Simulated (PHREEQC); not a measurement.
0.16 g of hydrous ferric oxide (600 m²/g; 0.2 weak and 0.005 strong sites per Fe, Dzombak-Morel constants, diffuse double layer) in 1 kg of water with 0.005 mol/kgw of an inert sodium salt and 2.2e-05 mol/kgw BaCl2, at 25 °C; the pH is set by adding NaOH or the inert anion's acid. Oxygen alone is held at its pressure in air (log pO2 = -0.68). No CO2 enters from the air. Precipitation was switched off in this run.

Base run: PHREEQC, ion-association model, wateq4f.dat. Each further column changes one thing. The table gives surface charge σ (C/m²).

| pH | base | background salt from 0.005 to 0.0005 mol/kgw | oxide from 0.16 to 0.8 g/kgw | 0.00073 mol/kgw CdCl2 added |
|---|---|---|---|---|
| 3 | 0.303 | 0.243 | 0.307 | 0.315 |
| 3.67 | 0.223 | 0.136 | 0.227 | 0.239 |
| 4.33 | 0.148 | 0.076 | 0.151 | 0.163 |
| 5 | 0.091 | 0.041 | 0.092 | 0.102 |
| 5.67 | 0.051 | 0.021 | 0.052 | 0.060 |
| 6.33 | 0.027 | 0.010 | 0.027 | 0.034 |
| 7 | 0.013 | 0.005 | 0.013 | 0.022 |
| 7.67 | 0.004 | 0.002 | 0.004 | 0.020 |
| 8.33 | -0.001 | 0.000 | -0.002 | 0.020 |
| 9 | -0.008 | -0.003 | -0.009 | 0.019 |
| 9.67 | -0.019 | -0.007 | -0.021 | 0.018 |
| 10.33 | -0.036 | -0.016 | -0.041 | 0.013 |
| 11 | -0.071 | -0.042 | -0.079 | 0.006 |

The oxide is taken as insoluble; below pH 4 it would dissolve. In at least one series the solution becomes supersaturated in solids that the run did not let form, among them Cd(OH)2.
